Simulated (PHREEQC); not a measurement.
Part of a PHREEQC output (ion-association model, wateq4f.dat) (species under 1e-09 mol/kgw left out):

```
Initial solution 1.

-----------------------------Solution composition------------------------------

	Elements           Molality       Moles

	C(4)              1.354e-05   1.354e-05  Equilibrium with CO2(g)
	Cl                7.000e-05   7.000e-05
	F                 1.486e-02   1.486e-02
	N(-3)             1.220e-03   1.220e-03
	Si                1.600e-04   1.600e-04

----------------------------Description of solution----------------------------

                                       pH  =   2.642      Charge balance
                                       pe  =   4.000
                        Activity of water  =   1.000
                 Ionic strength (mol/kgw)  =   3.804e-03
                       Mass of water (kg)  =   1.000e+00
                 Total alkalinity (eq/kg)  =  -1.371e-02
                       Total CO2 (mol/kg)  =   1.354e-05
                       Temperature (°C)  =  25.00
                  Electrical balance (eq)  =  -1.611e-14
 Percent error, 100*(Cat-|An|)/(Cat+|An|)  =  -0.00
                               Iterations  =  10
                                  Total H  = 1.110304e+02
                                  Total O  = 5.550624e+01

----------------------------Distribution of species----------------------------

                                               Log       Log       Log    mole V
   Species          Molality    Activity  Molality  Activity     Gamma  cm³/mol

   H+              2.424e-03   2.280e-03    -2.616    -2.642    -0.027      0.00
   H2O             5.551e+01   9.997e-01     1.744    -0.000     0.000     18.07
C(4)          1.354e-05
   CO2             1.354e-05   1.355e-05    -4.868    -4.868     0.000     (0)
   HCO3-           2.822e-09   2.643e-09    -8.549    -8.578    -0.028     (0)
Cl            7.000e-05
   Cl-             7.000e-05   6.543e-05    -4.155    -4.184    -0.029     (0)
F             1.486e-02
   HF              1.000e-02   1.001e-02    -2.000    -1.999     0.000     (0)
   F-              3.133e-03   2.928e-03    -2.504    -2.533    -0.029     (0)
   H2F2            2.610e-04   2.613e-04    -3.583    -3.583     0.000     (0)
   SiF6-2          1.600e-04   1.230e-04    -3.796    -3.910    -0.114     (0)
   HF2-            1.204e-04   1.125e-04    -3.919    -3.949    -0.029     (0)
N(-3)         1.220e-03
   NH4+            1.220e-03   1.141e-03    -2.914    -2.943    -0.029     (0)
Si            1.600e-04
   SiF6-2          1.600e-04   1.230e-04    -3.796    -3.910    -0.114     (0)
   H4SiO4          4.759e-09   4.763e-09    -8.322    -8.322     0.000     (0)

------------------------------Saturation indices-------------------------------

  Phase               SI** log IAP   log K(298 K,   1 atm)

  Chalcedony       -4.77     -8.32   -3.55  SiO2
  CO2(g)           -3.40     -4.87   -1.47  CO2
  Cristobalite     -4.73     -8.32   -3.59  SiO2
  H2(g)           -13.28    -16.43   -3.15  H2
  H2O(g)           -1.51     -0.00    1.51  H2O
  NH3(g)          -11.31     -9.54    1.77  NH3
  O2(g)           -56.62    -59.51   -2.89  O2
  Quartz           -4.34     -8.32   -3.98  SiO2
  Silicagel        -5.30     -8.32   -3.02  SiO2
  SiO2(a)          -5.61     -8.32   -2.71  SiO2

**For a gas, SI = log10(fugacity). Fugacity = pressure * phi / 1 atm.
  For ideal gases, phi = 1.
```

**Question.** What share of the F does its main species hold, and what mean charge does dissolved F carry?

**Answer.** HF holds 67 % of the F; over all its species the charge per F is -0.24.

This is a speciation only: nothing precipitates in the calculation. Species that the database lacks are ignored. SiF6-2 is the database's only silicon fluoride. Rows of some solids may be left out of the saturation table. The pe isn't typed and stays at its default of 4, so the indices of metals, sulfur and redox gases mean little.
